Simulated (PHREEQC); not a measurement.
# Buffer

Dissolve 0.27 mol/kgw H3PO4, 0.00058 mol/kgw NaOH and 0.00026 mol/kgw NaCl at 25 °C. It is in equilibrium with CO2 at log p = 0 (atm). Otherwise closed; pH follows from the charge balance.

All values are PHREEQC results (ion-association model, phreeqc.dat), not measurements.

Precipitation was switched off in this run.

Q: Predict the pH, specific conductance.

A: pH 1.40; specific conductance 15400 µS/cm.

Q: In which forms is P present?

A: H3PO4 83 %, H2PO4- 17 % of the P.
